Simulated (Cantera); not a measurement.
Cantera run:

```python
import numpy as np
import cantera as ct

gas_names = """
    Electron C C+ C- CCL CCL2 CCL3 CCL4 CH CH+ CHCL CHCL3 CH2 CH2CL2 CH3 CH3CL CH4 C2 C2+ C2- C2CL2
    C2CL4 C2CL6 C2H C2HCL C2H2,acetylene C2H2,vinylidene C2H3,vinyl C2H4 C2H5 C2H6 C3 C3H3,propargyl
    C3H4,allene C3H4,propyne C3H4,cyclo- C3H5,allyl C3H6,propylene C3H6,cyclo- C3H7,n-propyl
    C3H7,i-propyl C3H8 C4 C4H2 C4H4,1,3-cyclo- C4H6,butadiene C4H6,2-butyne C4H6,cyclo- C4H8,1-butene
    C4H8,cis2-buten C4H8,tr2-butene C4H8,isobutene C4H8,cyclo- C4H9,n-butyl C4H9,i-butyl C4H9,s-butyl
    C4H9,t-butyl C4H10,isobutane C4H10,n-butane C5 C5H6,1,3cyclo- C5H8,cyclo- C5H10,1-pentene
    C5H10,cyclo- C5H11,pentyl C5H11,t-pentyl C5H12,n-pentane C5H12,i-pentane CH3C(CH3)2CH3 C6H2
    C6H5,phenyl C6H6 C6H10,cyclo- C6H12,1-hexene C6H12,cyclo- C6H13,n-hexyl C7H7,benzyl C7H8
    C7H14,1-heptene C7H15,n-heptyl C7H16,n-heptane C8H8,styrene C8H10,ethylbenz C8H16,1-octene
    C8H17,n-octyl C8H18,isooctane C8H18,n-octane C9H19,n-nonyl C10H8,naphthale C10H21,n-decyl
    C12H9,o-bipheny C12H10,bipheny CL CL+ CL- CL2 H H+ H- HCL H2 H2+ H2-
""".split()
cond_names = """
    C(gr) C6H6(L) C7H8(L) C8H18(L),n-octa
""".split()


def load(file, names, dense=False):
    # The tables refer to 1 bar. Condensed volumes are neglected.
    table = {s.name: s for s in ct.Species.list_from_file(file)}
    out = []
    for n in names:
        d = dict(table[n].input_data)
        d["thermo"] = dict(d["thermo"], **{"reference-pressure": 1e5})
        if dense:
            d["equation-of-state"] = {"model": "constant-volume", "density": "1e6 g/cm^3"}
        out.append(ct.Species.from_dict(d))
    return out


gas = ct.Solution(thermo="ideal-gas", species=load("nasa_gas.yaml", gas_names))
cond = {s.name: ct.Solution(thermo="fixed-stoichiometry", species=[s], name=s.name)
        for s in load("nasa_condensed.yaml", cond_names, dense=True)}
atoms = {
    'CCl4': {'C': 1, 'CL': 4},
    'HCl': {'H': 1, 'CL': 1},
    'H2': {'H': 2},
}
top_T = {'C(gr)': 4500}  # K; cautious upper limits of use, not melting points


def equilibrate(T, P, feed):
    n = {}
    for name, mol in feed.items():
        for a, k in atoms[name].items():
            n[a] = n.get(a, 0.0) + k * mol
    gas.TPX = T, P, n
    mass = sum(n.values()) * gas.mean_molecular_weight
    gas.equilibrate("TP")
    valid = [c for c in cond.values() if c.min_temp <= T <= top_T.get(c.name, c.max_temp)]
    mix = ct.Mixture([(gas, mass / gas.mean_molecular_weight)] + [(c, 0.0) for c in valid])
    mix.T, mix.P = T, P
    mix.equilibrate("TP", solver="vcs", rtol=1e-11, max_steps=5000)
    return mix


results = []
feed = {'CCl4': 1, 'HCl': 0.88, 'H2': 1.9}  # mol
P = 10000  # Pa
for T in [2500, 3000, 3500, 4000, 4500, 5000]:
    mix = equilibrate(T, P, feed)
    results.append((T, P, feed, dict(zip(mix.species_names, mix.species_moles))))
    x = sorted(zip(gas.X, gas.species_names), reverse=True)
    print(f"T = {T:g} K  P = {P:g} Pa  gas = {mix.phase_moles(0):.4g} mol")
    print("   x: " + "  ".join(f"{s} {v:.3e}" for v, s in x if v > 0.0001))
    print("   condensed (mol): " + ("  ".join(f"{mix.phase(i).name} {mix.phase_moles(i):.4g}"
          for i in range(1, mix.n_phases) if mix.phase_moles(i) > 1e-12) or "none"))
```

It prints:

```
T = 2500 K  P = 10000 Pa  gas = 5.291 mol
   x: HCL 7.475e-01  CL 1.741e-01  H2 5.819e-02  H 1.918e-02  C2H2,acetylene 6.295e-04  CL2 2.588e-04
   condensed (mol): C(gr) 0.992
T = 3000 K  P = 10000 Pa  gas = 6.598 mol
   x: CL 3.876e-01  HCL 3.512e-01  H 1.539e-01  H2 9.495e-02  C2H2,acetylene 5.906e-03  C3 3.120e-03  C2H 1.645e-03  C 5.068e-04  C2HCL 4.907e-04  C2 3.169e-04  CL2 1.640e-04  C4H2 1.533e-04
   condensed (mol): C(gr) 0.8175
T = 3500 K  P = 10000 Pa  gas = 8.925 mol
   x: CL 4.719e-01  H 3.652e-01  HCL 7.451e-02  H2 3.825e-02  C3 2.392e-02  C 1.290e-02  C2 6.172e-03  C2H 4.653e-03  C2H2,acetylene 1.548e-03  C5 3.017e-04  CH 1.771e-04  C4 1.208e-04  CCL 1.115e-04  C2HCL 1.089e-04
   condensed (mol): none
T = 4000 K  P = 10000 Pa  gas = 10.11 mol
   x: CL 4.704e-01  H 4.346e-01  C 5.800e-02  HCL 1.235e-02  C2 8.987e-03  H2 7.434e-03  C3 6.821e-03  C2H 9.933e-04  CH 2.077e-04  CCL 1.094e-04
   condensed (mol): none
T = 4500 K  P = 10000 Pa  gas = 10.48 mol
   x: CL 4.630e-01  H 4.406e-01  C 8.889e-02  C2 2.719e-03  HCL 2.652e-03  H2 1.624e-03  C3 2.758e-04
   condensed (mol): none
T = 5000 K  P = 10000 Pa  gas = 10.54 mol
   x: CL 4.622e-01  H 4.422e-01  C 9.356e-02  HCL 7.740e-04  C2 5.836e-04  H2 4.728e-04
   condensed (mol): none
```

Method: chemical equilibrium by Gibbs-energy minimisation in Cantera with the NASA 1993 tables (ideal gas, pure condensed phases). The tables' values for CCl are old estimates; treat these amounts as uncertain.
